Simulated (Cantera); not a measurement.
Stirred combustor or abatement burner

A perfectly stirred reactor is fed with C2H4 : O2 : N2 = 1 : 3.8 : 14.3 (molar parts), equivalence ratio 0.79, at 13.8 atm; it is adiabatic with a 325 K inlet, and is followed from long to short residence time, starting on the burning branch (τ in s: 0.068, 0.029, 0.012, 0.0052, 0.0022, 0.00095, 0.0004, 0.00017, 7.3e-05, 3.1e-05, 1.3e-05).

Computed with Cantera and GRI-Mech 3.0 (53 species, 325 reactions). GRI-Mech 3.0 was tuned for natural gas; its chemistry of ethylene as a main component is partial and can be far from experiment. The pressure lies above the range GRI-Mech 3.0 was tuned for (to about 10 atm).

| τ (s) | T (K) | x C2H4 | x O2 | x H2 | x CH4 | x CH2 | x NO |
|---|---|---|---|---|---|---|---|
| 0.068 | 2188 | 4.73e-7 | 0.0409 | 0.000152 | 1.59e-8 | 5.47e-9 | 0.00191 |
| 0.029 | 2188 | 1.08e-6 | 0.0413 | 0.000160 | 3.59e-8 | 1.28e-8 | 0.00116 |
| 0.012 | 2188 | 2.49e-6 | 0.0416 | 0.000178 | 8.12e-8 | 3.05e-8 | 0.000656 |
| 0.0052 | 2185 | 5.31e-6 | 0.0419 | 0.000214 | 1.67e-7 | 6.90e-8 | 0.000383 |
| 0.0022 | 2179 | 1.09e-5 | 0.0422 | 0.000289 | 3.23e-7 | 1.56e-7 | 0.000236 |
| 0.00095 | 2168 | 2.09e-5 | 0.0428 | 0.000425 | 5.73e-7 | 3.39e-7 | 0.000162 |
| 0.00040 | 2148 | 3.88e-5 | 0.0438 | 0.000660 | 1.01e-6 | 7.25e-7 | 0.000116 |
| 0.00017 | 2117 | 7.05e-5 | 0.0454 | 0.00102 | 1.88e-6 | 1.49e-6 | 8.47e-5 |
| 7.3e-5 | 2069 | 0.000130 | 0.0480 | 0.00154 | 4.03e-6 | 2.93e-6 | 5.99e-5 |
| 3.1e-5 | 1995 | 0.000262 | 0.0526 | 0.00223 | 1.12e-5 | 5.68e-6 | 3.85e-5 |
| 1.3e-5 | 1847 | 0.000771 | 0.0634 | 0.00322 | 5.99e-5 | 1.08e-5 | 1.42e-5 |
x: mole fraction; the columns are a selection and need not sum to one.
